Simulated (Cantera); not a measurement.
Feed: 1 mol C, 0.035 mol H2O, 0.86 mol O2, at 2575 K and 0.00270 bar.

These are equilibrium values from Cantera (NASA tables, ideal gas, pure condensed phases), not measurements of a reactor. Candidate condensed phases: C, C6H6, C7H8, C8H18, H2O; 110 gas species. The numbers say what is thermodynamically allowed, not how fast it happens.

Base state: CO 0.542, CO2 0.172, O 0.132, O2 0.109, H 0.0273, OH 0.0125, H2O 0.00341, H2 0.00168 (mole fractions); condensed: gas only.

Task: What changes in the equilibrium state with this change: temperature from 2575 K to 1248 K?

Result: 
```json
[
 {"species": "CO2", "before": "0.172", "after": "0.702"},
 {"species": "CO", "before": "0.542", "after": "0.264"},
 {"species": "H2O", "before": "0.00341", "after": "0.0272"},
 {"species": "O", "before": "0.132", "after": "<1e-9"},
 {"species": "O2", "before": "0.109", "after": "<1e-9"},
 {"species": "OH", "before": "0.0125", "after": "3.08e-8"},
 {"species": "H", "before": "0.0273", "after": "7.29e-7"},
 {"species": "H2", "before": "0.00168", "after": "0.00658"}
]
```

Task: What changes in the equilibrium state with this change: temperature from 2575 K to 525 K?

Result: 
```
species            before     after
----------------  -------  --------
CO2                 0.172     0.959
H2O               0.00341    0.0326
H2                0.00168   0.00612
CO                  0.542   0.00207
O                   0.132     <1e-9
O2                  0.109     <1e-9
H                  0.0273     <1e-9
OH                 0.0125     <1e-9
CH4                 <1e-9  0.000100
C(graphite), mol        0     0.136
```

Task: What changes in the equilibrium state with this change: C replaced by acetone?

Result: 
| species | before | after |
|---|---|---|
| CO | 0.542 | 0.394 |
| H | 0.0273 | 0.340 |
| H2 | 0.00168 | 0.260 |
| CO2 | 0.172 | 1.33e-9 |
| O2 | 0.109 | <1e-9 |
| O | 0.132 | 1.41e-9 |
| OH | 0.0125 | 1.66e-9 |
| C2H2 (acetylene) | <1e-9 | 0.00383 |
| H2O | 0.00341 | 5.63e-9 |
| C3 | <1e-9 | 0.000571 |
| C2H | <1e-9 | 0.000419 |
| C(graphite), mol | 0 | 0.171 |
The feed counts by its element totals alone.
